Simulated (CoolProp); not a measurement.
A simple Rankine cycle with R1234ze(E): condensing at 314.15 K, boiler at 2.28 MPa, turbine inlet 374.2 K, turbine efficiency 0.9, pump efficiency 0.7, no recuperator. Each further row changes one setting.

The numbers come from the reference Helmholtz-energy equation of state, Thol 2016 in CoolProp.

```tsv
case	thermal efficiency (%)	net work (kJ/kg)	heat in (kJ/kg)	turbine exit temperature (K)	volume ratio over the turbine
as stated	9.1	17.4	193	334.5	?
turbine inlet 394.2 K	9.1	19.9	219	?	3.05
condensing temperature 306.15 K	10.5	21.5	?	?	4.00
boiler pressure 1.6 MPa	6.5	?	205	?	2.09
turbine efficiency 0.8	7.9	?	193	336.6	3.23
```

### Question
Some entries are withheld; supply them.

### Answer

- as stated, volume ratio over the turbine: 3.19
- turbine inlet 394.2 K, turbine exit temperature (K): 357.1
- condensing temperature 306.15 K, heat in (kJ/kg): 204
- condensing temperature 306.15 K, turbine exit temperature (K): 327.8
- boiler pressure 1.6 MPa, net work (kJ/kg): 13.2
- boiler pressure 1.6 MPa, turbine exit temperature (K): 350.5
- turbine efficiency 0.8, net work (kJ/kg): 15.3
